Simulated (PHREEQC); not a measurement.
**Reverse-osmosis reject (model solution)**

A made-up water analysis in mg/kgw, 57 °C, pH 6.83, pe 8.7: Na 2210; K 14.3; Ca 0.999; Mg 168; Cl 3130; S(6) as SO4 998; Alkalinity as HCO3 1.43; Pb 3.37; Si as SiO2 90.1; Cd 2.03; Sr 105.

Cl is adjusted to close the charge balance.
Valence states are taken as typed.

The numbers come from PHREEQC with the ion-association model, phreeqc.dat.

Precipitation was switched off in this run.

Q: What ionic strength, density does the model give?

A: ionic strength 0.120 mol/kgw; density 0.990 g/cm³.

Q: In which forms is S present?

A: SO4-2 66 %, MgSO4 19 %, NaSO4- 12 %, SrSO4 2.0 % of the S.

Examples of supersaturated solids here: Celestite, Pb(OH)2. Others may be too. Species that the database lacks are ignored. Constants without temperature data keep their 25 °C values here.
